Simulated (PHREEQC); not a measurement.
## Hard or scaling water (model solution)

Make-up at 50 °C: 1 mmol/kgw BaCl2, 0.59 mmol/kgw Na2SO4 and 0.042 mmol/kgw MgSO4. Closed to the air; pH follows from the charge balance.

The numbers come from PHREEQC with the ion-association model, phreeqc.dat.

Each row changes one thing in this solution. No solid was allowed to form.

```
case                                    ionic strength (mol/kgw)  Ba+2 (mol/kgw)  SO4-2 (mol/kgw)  BaSO4 (mol/kgw)  HSO4- (mol/kgw)  BaOH+ (mol/kgw)  SI of Barite (BaSO4)
--------------------------------------  ------------------------  --------------  ---------------  ---------------  ---------------  ---------------  --------------------
as made                                                  0.00443        0.000878         0.000503         0.000122          1.63e-8         1.04e-10                 +3.03
Na2SO4 left out                                          0.00313        0.000990          3.21e-5                …          1.11e-9         1.17e-10                 +1.92
BaCl2 from 0.001 to 0.0015 mol/kgw                       0.00578         0.00134         0.000466         0.000160          1.47e-8                …                 +3.15
MgSO4 from 4.2e-05 to 0.00021 mol/kgw                    0.00492        0.000856         0.000627         0.000144          2.05e-8         9.79e-11                 +3.10
temperature from 50 to 55 °C                             0.00443        0.000879         0.000503         0.000121          2.13e-8         8.98e-11                 +3.00
MgSO4 left out                                           0.00430        0.000884         0.000472         0.000116                …         1.05e-10                 +3.01
MgSO4 from 4.2e-05 to 4.62e-05 mol/kgw                   0.00444               …         0.000506         0.000123          1.64e-8         1.03e-10                 +3.03
```

Question: What belongs in the gaps?

Answer: 
- Na2SO4 left out, BaSO4 (mol/kgw): 9.58e-6
- BaCl2 from 0.001 to 0.0015 mol/kgw, BaOH+ (mol/kgw): 1.53e-10
- MgSO4 left out, HSO4- (mol/kgw): 1.52e-8
- MgSO4 from 4.2e-05 to 4.62e-05 mol/kgw, Ba+2 (mol/kgw): 0.000877

Complexes and solids missing from the database can't appear. Some of these states are supersaturated (in Barite, for instance). Away from 25 °C the constants follow the database's enthalpies or fits; those with neither stay at their 25 °C values.
